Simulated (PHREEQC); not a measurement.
**Reverse-osmosis permeate (model solution)**

Model water analysis in mmol/kgw, 25 °C, pH 5.75, pe -0.7:

```csv
constituent,mmol/kgw
Na,0.148
K,0.000413
Ca,0.0592
Mg,0.066
Cl,0.0954
S(6),0.137
Alkalinity (meq/kgw),0.038
Sr,0.00704
Si,0.000106
Fe(2),0.00018
B,4.89e-05
Ba,0.00774
Zn,6.72e-05
```

Valence states are taken as typed.

Equilibrium calculation in PHREEQC: ion-association model, wateq4f.dat.

Precipitation was switched off in this run.

Task: Predict the charge-balance error.

Result: charge-balance error 2.6 %.

Task: In which forms is Sr present?

Result: Sr+2 98 %, SrSO4 2.0 % of the Sr.

The solution is supersaturated, for example in Barite, so a real one may precipitate; this is no full list.
